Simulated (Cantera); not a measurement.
Cantera with NASA thermochemical tables; ideal gases at 1 bar, condensed phases pure. Values are per mole of reaction as written; species without (g) are pure solids or liquids, kept so even where they would boil at 1 bar.

Problem. Between 300 and 2373 K, where is each reaction favourable under standard conditions?
- Zr + O₂(g) ⇌ ZrO₂
- Ti + O₂(g) ⇌ TiO₂
- 0.8 Nb + O₂(g) ⇌ 0.4 Nb₂O₅

Solution. 
- Zr + O₂(g) ⇌ ZrO₂: ΔG° is -1039 kJ at 300 K and -660 kJ at 2373 K; it stays negative (K > 1). ΔH° is -1102 kJ and ΔS° -186 J/K at 2373 K.
- Ti + O₂(g) ⇌ TiO₂: ΔG° is -889 kJ at 300 K and -525 kJ at 2373 K; it stays negative (K > 1). ΔH° is -882 kJ and ΔS° -151 J/K at 2373 K.
- 0.8 Nb + O₂(g) ⇌ 0.4 Nb₂O₅: ΔG° is -706 kJ at 300 K and -379 kJ at 2373 K; it stays negative (K > 1). ΔH° is -682 kJ and ΔS° -128 J/K at 2373 K.
